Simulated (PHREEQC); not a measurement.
Solution (25 °C): 0.08 mol/kgw MgCl2, 0.079 mol/kgw Na2SO4 and 0.24 mol/kgw KCl. Closed to the air; pH follows from the charge balance.

Equilibrium calculation in PHREEQC: Pitzer model, pitzer.dat.

Problem. Give the saturation index SI = log(IAP/K) of Thenardite (Na2SO4), Arcanite (K2SO4), Leonite (K2Mg(SO4)2:4H2O), before anything precipitates. Which could form?

Solution. Thenardite -3.78; Arcanite -1.89; Leonite -3.74. All of them are undersaturated.
